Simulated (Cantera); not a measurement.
SiH₂Cl₂ + NO + N₂ (silicon oxide and oxynitride deposition)

Feed: 1 mol SiH₂Cl₂, 0.88 mol NO, 42 mol N₂.

Cantera equilibrium calculation (NASA polynomials, part measured and part estimated; ideal gas, pure solids and liquids). Candidate condensed phases: H₂O, NH₄Cl, Si, SiO₂, Si₂N₂O, Si₃N₄; 47 gas species. Mutual solubility and eutectic melting of coexisting phases are not modelled. The tables' values for SiCl₃ are old estimates. The tables hold silica as quartz up to 1696 K and as liquid above; real silica turns to tridymite and cristobalite and melts near 1996 K. Rates play no part.

Stable condensed phases:

```
T in K \ P in Pa
              5     15     45    140    410   1200   3700  11000  33000 100000
   1873       A      A      A      A      A      A      A      A      B      C
   1823       A      A      A      A      A      A      A      A      C      C
   1773       A      A      A      A      A      A      A      B      C      C
   1723       A      A      A      A      A      A      B      C      C      C
   1673       A      A      A      A      A      A      C      C      C      C
   1623       A      A      A      A      A      C      C      C      C      C
   1573       A      A      A      A      B      C      C      C      C      C
   1523       A      A      A      A      C      C      C      C      C      C
   1473       A      A      A      C      C      C      C      C      C      C
   1423       A      A      C      C      C      C      C      C      C      C
   1373       A      C      C      C      C      C      C      C      C      C
   1323       C      C      C      C      C      C      C      C      C      C
   1273       C      C      C      C      C      C      C      C      C      C
```

A: gas only; B: SiO₂; C: SiO₂ + Si₂N₂O.
